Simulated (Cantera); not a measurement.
Mixture: 13.8 % CH3OH, 18.7 % O2, 67.5 % N2, equivalence ratio 1.1, at 2.50 bar, adiabatic and at constant pressure. Ignition delay is the time to a rise of 400 K.

Model: GRI-Mech 3.0 (53 species, 325 reactions), integrated in Cantera. GRI-Mech 3.0 was tuned for natural gas; its chemistry of methanol as a main component is partial and can be far from experiment.

### Question
At T0 = 1175 K, what is the delay, and which 6 reactions control it most (d ln τ / d ln k, from doubling and halving each rate constant)?

### Answer
The delay is 6.43 ms.
```csv
reaction,d ln τ / d ln k,faster rate
2 OH (+M) <=> H2O2 (+M),-0.32,shortens it
CH2O + HO2 <=> H2O2 + HCO,-0.24,shortens it
CH3 + OH (+M) <=> CH3OH (+M),-0.18,shortens it
CH2(S) + H2O (+M) <=> CH3OH (+M),-0.15,shortens it
CH2O + O2 <=> HCO + HO2,-0.07,shortens it
H + O2 <=> O + OH,-0.07,shortens it
```
